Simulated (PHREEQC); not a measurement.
Model water analysis in mmol/kgw, 20 °C, pH 6.21, pe 12:

| constituent | mmol/kgw |
|---|---|
| Na | 0.00702 |
| K | 0.000514 |
| Ca | 0.00362 |
| Mg | 0.00102 |
| Cl | 0.0131 |
| S(6) | 0.000387 |
| Alkalinity (meq/kgw) | 0.00265 |
| N(5) | 5.88e-05 |
| Cu(2) | 3.37e-06 |
| Br | 0.000138 |
| Ba | 2.32e-06 |
| Cd | 1.7e-05 |
| Zn | 2.5e-06 |

Valence states are taken as typed.

All values are PHREEQC results (ion-association model, phreeqc.dat), not measurements.

| quantity | before | after |
|---|---|---|
| CO2 (mol/kgw) | 4.81e-6 | 1.31e-6 |
| HCO3- (mol/kgw) | 3.26e-6 | 2.81e-6 |
| Cu+2 (mol/kgw) | 3.14e-9 | 2.12e-9 |
| CaSO4 (mol/kgw) | 2.29e-10 | 2.29e-10 |
| CO3-2 (mol/kgw) | 2.26e-10 | 6.16e-10 |
| Cu(OH)2 (mol/kgw) | 1.69e-10 | 1.14e-9 |
| SI of Barite (BaSO4) | -5.17 | -5.17 |
| SI of Otavite (CdCO3) | -5.34 | -4.90 |

Question: Name the change that produced these shifts.
A. all concentrations times 2 at the same typed pH
B. Ca from 0.00362 to 0.00181 mmol/kgw
C. pH from 6.21 to 6.51 at the same alkalinity
D. pH from 6.21 to 6.71 at the same alkalinity

Answer: D, pH from 6.21 to 6.71 at the same alkalinity

This is a speciation only: nothing precipitates in the calculation. The database's constant for dissolved Cu(OH)2 is higher than later reviews accept.
